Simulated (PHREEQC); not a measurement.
PHREEQC input (ion-association model, phreeqc.dat):

```
SOLUTION 1
  temp 25
  units mol/kgw
  pH 7 charge
  Cl 0.028
  S(6) 0.00135
  Fe(2) 0.00065
  Mg 0.0007
END
```

Output (species under 1e-10 mol/kgw left out):

```
Initial solution 1.

-----------------------------Solution composition------------------------------

	Elements           Molality       Moles

	Cl                2.800e-02   2.800e-02
	Fe(2)             6.500e-04   6.500e-04
	Mg                7.000e-04   7.000e-04
	S(6)              1.350e-03   1.350e-03

----------------------------Description of solution----------------------------

                                       pH  =   1.624      Charge balance
                                       pe  =   4.000
    Specific Conductance (µS/cm,  25°C)  = 10596
                        Density (g/cm³)  =   0.99772
                               Volume (L)  =   1.00349
                        Activity of water  =   0.999
                 Ionic strength (mol/kgw)  =   3.167e-02
                       Mass of water (kg)  =   1.000e+00
                 Total alkalinity (eq/kg)  =  -2.800e-02
                       Temperature (°C)  =  25.00
                  Electrical balance (eq)  =  -9.806e-16
 Percent error, 100*(Cat-|An|)/(Cat+|An|)  =  -0.00
                               Iterations  =   9
                                  Total H  = 1.110404e+02
                                  Total O  = 5.551162e+01

----------------------------Distribution of species----------------------------

                                               Log       Log       Log    mole V
   Species          Molality    Activity  Molality  Activity     Gamma  cm³/mol

   H+              2.723e-02   2.374e-02    -1.565    -1.624    -0.059      0.00
   H2O             5.551e+01   9.990e-01     1.744    -0.000     0.000     18.07
Cl            2.800e-02
   Cl-             2.799e-02   2.358e-02    -1.553    -1.627    -0.074     18.21
   FeCl+           1.279e-05   1.083e-05    -4.893    -4.965    -0.072     (0)
Fe(2)         6.500e-04
   Fe+2            6.176e-04   3.326e-04    -3.209    -3.478    -0.269    -21.73
   FeSO4           1.653e-05   1.665e-05    -4.782    -4.779     0.003     18.97
   FeCl+           1.279e-05   1.083e-05    -4.893    -4.965    -0.072     (0)
   FeHSO4+         3.069e-06   2.599e-06    -5.513    -5.585    -0.072     (0)
Mg            7.000e-04
   Mg+2            6.761e-04   3.645e-04    -3.170    -3.438    -0.268    -21.42
   MgSO4           2.388e-05   2.405e-05    -4.622    -4.619     0.003      5.84
S(6)          1.350e-03
   HSO4-           7.674e-04   6.499e-04    -3.115    -3.187    -0.072     40.41
   SO4-2           5.391e-04   2.815e-04    -3.268    -3.551    -0.282     15.06
   MgSO4           2.388e-05   2.405e-05    -4.622    -4.619     0.003      5.84
   FeSO4           1.653e-05   1.665e-05    -4.782    -4.779     0.003     18.97
   FeHSO4+         3.069e-06   2.599e-06    -5.513    -5.585    -0.072     (0)

------------------------------Saturation indices-------------------------------

  Phase               SI** log IAP   log K(298 K,   1 atm)

  H2(g)           -11.30    -14.40   -3.10  H2
  H2O(g)           -1.50     -0.00    1.50  H2O
  Melanterite      -4.82     -7.03   -2.21  FeSO4:7H2O
  O2(g)           -60.69    -63.58   -2.89  O2

**For a gas, SI = log10(fugacity). Fugacity = pressure * phi / 1 atm.
  For ideal gases, phi = 1.
```

Precipitation was switched off in this run. Rows of some solids may be left out of the saturation table. The pe isn't typed and stays at its default of 4, so the indices of metals, sulfur and redox gases mean little.
